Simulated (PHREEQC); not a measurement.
0.2 g of hydrous ferric oxide (600 m²/g; 0.2 weak and 0.005 strong sites per Fe, Dzombak-Morel constants, diffuse double layer) in 1 kg of water with 0.3 mol/kgw of an inert sodium salt and 0.00017 mol/kgw CuSO4, at 25 °C; the pH is set by adding NaOH or the inert anion's acid. O2 is buffered at 0.21 atm. CO2 from the air is kept out. No solid was allowed to form.

Model: ion-association model, wateq4f.dat, run in PHREEQC.

```
pH    S sorbed (%)  Cu sorbed (%)  surface charge σ (C/m²)  surface potential ψ (mV)
----  ------------  -------------  -----------------------  ------------------------
3             44.0            0.0                    0.249                       106
3.5           43.8            0.1                    0.246                       105
4             42.7            1.3                    0.241                       104
4.5           39.5            6.1                    0.230                       102
5             33.0           20.3                    0.210                        98
5.5           24.4           57.3                    0.188                        92
6             16.9           87.7                    0.166                        86
6.5           10.5           97.2                    0.141                        78
7              5.3           99.1                    0.115                        69
7.5            1.9           99.3                    0.086                        57
8              0.5           98.8                    0.056                        41
8.5            0.1           97.9                    0.028                        22
9              0.0           96.5                    0.002                         2
9.5            0.0           94.1                   -0.024                       -19
10             0.0           89.9                   -0.054                       -39
10.5           0.0           82.4                   -0.091                       -59
11             0.0           70.0                   -0.138                       -77
```

Along this series the solution becomes supersaturated in solids that the run did not let form, among them Tenorite. Complexes and solids missing from the database can't appear. The database's constant for dissolved Cu(OH)2 is higher than later reviews accept. The oxide is taken as insoluble; below pH 4 it would dissolve.
